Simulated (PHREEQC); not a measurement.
PHREEQC input (Pitzer model, pitzer.dat):

```
SOLUTION 1
  temp 25
  units mol/kgw
  pH 7 charge
  S(6) 0.01
  Cl 0.026
  Li 0.026
END
```

Output:

```
Initial solution 1.

-----------------------------Solution composition------------------------------

	Elements           Molality       Moles

	Cl                2.600e-02   2.600e-02
	Li                2.600e-02   2.600e-02
	S(6)              1.000e-02   1.000e-02

----------------------------Description of solution----------------------------

                                       pH  =   1.877      Charge balance
                                       pe  =   4.000
    Specific Conductance (µS/cm,  25°C)  = 8408
                        Density (g/cm³)  =   0.99843
                               Volume (L)  =   1.00366
                        Activity of water  =   0.999
                 Ionic strength (mol/kgw)  =   4.807e-02
                       Mass of water (kg)  =   1.000e+00
                 Total alkalinity (eq/kg)  =  -2.000e-02
                       Temperature (°C)  =  25.00
                  Electrical balance (eq)  =   4.774e-15
 Percent error, 100*(Cat-|An|)/(Cat+|An|)  =   0.00
                               Iterations  =  15
                         Gamma iterations  =   3
                      Osmotic coefficient  =   0.92964
                         Density of water  =   0.99704
                                  Total H  = 1.110324e+02
                                  Total O  = 5.554622e+01

----------------------------Distribution of species----------------------------

                                                    MacInnes  MacInnes
                                MacInnes       Log       Log       Log    mole V
   Species          Molality    Activity  Molality  Activity     Gamma  cm³/mol

   H+              1.604e-02   1.329e-02    -1.795    -1.877    -0.082      0.00
   OH-             9.581e-13   7.608e-13   -12.019   -12.119    -0.100     -3.88
   H2O             5.551e+01   9.987e-01     1.744    -0.001     0.000     18.07
Cl            2.600e-02
   Cl-             2.600e-02   2.126e-02    -1.585    -1.672    -0.087     18.25
Li            2.600e-02
   Li+             2.600e-02   2.169e-02    -1.585    -1.664    -0.079     -1.23
S(6)          1.000e-02
   SO4-2           6.036e-03   2.528e-03    -2.219    -2.597    -0.378     15.33
   HSO4-           3.964e-03   3.199e-03    -2.402    -2.495    -0.093     40.45

------------------------------Saturation indices-------------------------------

  Phase               SI** log IAP   log K(298 K,   1 atm)

  H2O(g)           -1.50     -0.00    1.50  H2O

**For a gas, SI = log10(fugacity). Fugacity = pressure * phi / 1 atm.
  For ideal gases, phi = 1.
```

This is a speciation only: nothing precipitates in the calculation. Rows of some solids may be left out of the saturation table. The pe isn't typed and stays at its default of 4, so the indices of metals, sulfur and redox gases mean little.
